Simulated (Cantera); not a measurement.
# Stirred combustor or abatement burner

A perfectly stirred reactor is fed with 6.37 % C₂H₄, 19.7 % O₂, 73.9 % N₂, equivalence ratio 0.97, at 1000000 Pa; it is adiabatic with a 525 K inlet, and is followed from long to short residence time, starting on the burning branch (τ in s: 0.025, 0.013, 0.0069, 0.0036, 0.0019, 0.001, 0.00053, 0.00028, 0.00015, 7.7e-05).

Model: GRI-Mech 3.0 (53 species, 325 reactions), integrated in Cantera. GRI-Mech 3.0 was tuned for natural gas; its chemistry of ethylene as a main component is partial and can be far from experiment.

```
τ (s)    T (K)   x C₂H₄    x O₂      x NO  x CH₂CO    x HCN
-------  -----  -------  ------  --------  -------  -------
0.025     2532  4.29e-7  0.0109   0.00455  7.20e-8  2.23e-7
0.013     2531  8.13e-7  0.0112   0.00409  1.39e-7  3.81e-7
0.0069    2530  1.50e-6  0.0116   0.00350  2.62e-7  6.03e-7
0.0036    2526  2.78e-6  0.0122   0.00282  5.04e-7  9.00e-7
0.0019    2518  5.02e-6  0.0130   0.00217  9.64e-7  1.24e-6
0.0010    2505  8.91e-6  0.0141   0.00162  1.86e-6  1.60e-6
0.00053   2483  1.53e-5  0.0155   0.00119  3.59e-6  1.93e-6
0.00028   2453  2.56e-5  0.0173  0.000861  6.97e-6  2.20e-6
0.00015   2414  4.16e-5  0.0195  0.000622  1.33e-5  2.42e-6
7.7e-5    2362  6.93e-5  0.0222  0.000434  2.64e-5  2.68e-6
```
x: mole fraction; the columns are a selection and need not sum to one.
